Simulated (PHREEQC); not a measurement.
PHREEQC input (ion-association model, wateq4f.dat):

```
SOLUTION_SPECIES
  PO4-3 + 3H+ = H3PO4  # constants of phreeqc.dat
    -log_k 21.721
    -delta_h -10.1 kJ
SOLUTION 1
  temp 25
  units mol/kgw
  pH 7 charge
  P 0.0026
  K 0.0496
  S(6) 0.29
  Na 0.58
  Cl 0.047
END
```

Output (species under 1e-08 mol/kgw left out):

```
Initial solution 1.

-----------------------------Solution composition------------------------------

	Elements           Molality       Moles

	Cl                4.700e-02   4.700e-02
	K                 4.960e-02   4.960e-02
	Na                5.800e-01   5.800e-01
	P                 2.600e-03   2.600e-03
	S(6)              2.900e-01   2.900e-01

----------------------------Description of solution----------------------------

                                       pH  =   4.999      Charge balance
                                       pe  =   4.000
                        Activity of water  =   0.985
                 Ionic strength (mol/kgw)  =   7.252e-01
                       Mass of water (kg)  =   1.000e+00
                 Total alkalinity (eq/kg)  =   9.762e-17
                       Temperature (°C)  =  25.00
                  Electrical balance (eq)  =   5.551e-17
 Percent error, 100*(Cat-|An|)/(Cat+|An|)  =   0.00
                               Iterations  =   8
                                  Total H  = 1.110176e+02
                                  Total O  = 5.667662e+01

----------------------------Distribution of species----------------------------

                                               Log       Log       Log    mole V
   Species          Molality    Activity  Molality  Activity     Gamma  cm³/mol

   H+              1.333e-05   1.003e-05    -4.875    -4.999    -0.123      0.00
   H2O             5.551e+01   9.852e-01     1.744    -0.006     0.000     18.07
Cl            4.700e-02
   Cl-             4.700e-02   2.907e-02    -1.328    -1.536    -0.209     (0)
K             4.960e-02
   K+              4.065e-02   2.515e-02    -1.391    -1.600    -0.209     (0)
   KSO4-           8.951e-03   6.010e-03    -2.048    -2.221    -0.173     (0)
   KHPO4-          7.679e-07   5.156e-07    -6.115    -6.288    -0.173     (0)
Na            5.800e-01
   Na+             4.917e-01   3.476e-01    -0.308    -0.459    -0.151     (0)
   NaSO4-          8.827e-02   5.927e-02    -1.054    -1.227    -0.173     (0)
   NaHPO4-         1.062e-05   7.128e-06    -4.974    -5.147    -0.173     (0)
P             2.600e-03
   H2PO4-          2.531e-03   1.699e-03    -2.597    -2.770    -0.173     (0)
   HPO4-2          5.573e-05   1.052e-05    -4.254    -4.978    -0.724     (0)
   NaHPO4-         1.062e-05   7.128e-06    -4.974    -5.147    -0.173     (0)
   H3PO4           2.124e-06   2.510e-06    -5.673    -5.600     0.073     (0)
   KHPO4-          7.679e-07   5.156e-07    -6.115    -6.288    -0.173     (0)
S(6)          2.900e-01
   SO4-2           1.927e-01   3.401e-02    -0.715    -1.468    -0.753     (0)
   NaSO4-          8.827e-02   5.927e-02    -1.054    -1.227    -0.173     (0)
   KSO4-           8.951e-03   6.010e-03    -2.048    -2.221    -0.173     (0)
   HSO4-           5.166e-05   3.318e-05    -4.287    -4.479    -0.192     (0)

------------------------------Saturation indices-------------------------------

  Phase               SI** log IAP   log K(298 K,   1 atm)

  H2(g)           -18.00    -21.15   -3.15  H2
  H2O(g)           -1.52     -0.01    1.51  H2O
  Halite           -3.58     -2.00    1.58  NaCl
  Mirabilite       -1.34     -2.45   -1.11  Na2SO4:10H2O
  O2(g)           -47.21    -50.10   -2.89  O2
  Thenardite       -2.21     -2.39   -0.18  Na2SO4

**For a gas, SI = log10(fugacity). Fugacity = pressure * phi / 1 atm.
  For ideal gases, phi = 1.
```

Precipitation was switched off in this run. The ionic strength is past about 0.7 mol/kgw, beyond the range of this activity model, so the values are rough. H3PO4, which wateq4f.dat lacks, is added to it with the constant of phreeqc.dat. Rows of some solids may be left out of the saturation table. The pe isn't typed and stays at its default of 4, so the indices of metals, sulfur and redox gases mean little.
